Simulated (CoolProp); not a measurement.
The fluid at 463.67 K and 24.3 MPa expands adiabatically to 2.02 MPa with isentropic efficiency 0.7. The same conditions are run with several fluids, on thermodynamics alone (safety and materials aside).

Values from CoolProp's reference Helmholtz-energy equation of state of each fluid (ammonia: Gao 2020; isopentane: Lemmon 2006; propane: Lemmon 2009; propylene: Lemmon 2013; propyne: Polt 1992). The equations of Platzer and Polt are older, rougher fits.

### Question
Rank ammonia, isopentane, propane, propylene, propyne by work (kJ/kg), highest first.

### Answer
ammonia (144), propylene (78.7), propane (77.1), propyne (63.5), isopentane (34.3)

```tsv
fluid	final temperature (K)	final phase	final density (kg/m³)
ammonia	322.9	two-phase, vapour fraction 0.706	21.9
isopentane	427.8	two-phase, vapour fraction 0.325	153
propane	347.3	gas	40.7
propylene	333.5	gas	40.8
propyne	348.2	two-phase, vapour fraction 0.784	47.3
```
